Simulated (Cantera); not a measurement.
## Fluorocarbon and chlorocarbon gases: C₂F₆ + CH₄

Feed: 1 mol C₂F₆, 0.015 mol CH₄, at 2273.15 K and 8.25 Torr.

Method: chemical equilibrium by Gibbs-energy minimisation in Cantera with the NASA 1993 tables (ideal gas, pure condensed phases). Candidate condensed phases: C, C₆H₆, C₇H₈, C₈H₁₈; 95 gas species. The feed counts by its element totals alone. The tables' values for C₂F₄ are old estimates; treat these amounts as uncertain. Gases not in the tables: C₂F₆ and larger saturated fluorocarbons. The numbers say what is thermodynamically allowed, not how fast it happens.

```yaml
x(CF₂): 0.418
x(CF₄): 0.294
x(F): 0.242
x(HF): 0.0234
x(CF₃): 0.0181
x(CF): 0.00365
x(C₂F₂): 1.55e-5
x(C₂F₄): 1.30e-5
n(C(graphite)): 0.130 mol
gas_amount: 2.567 mol
```
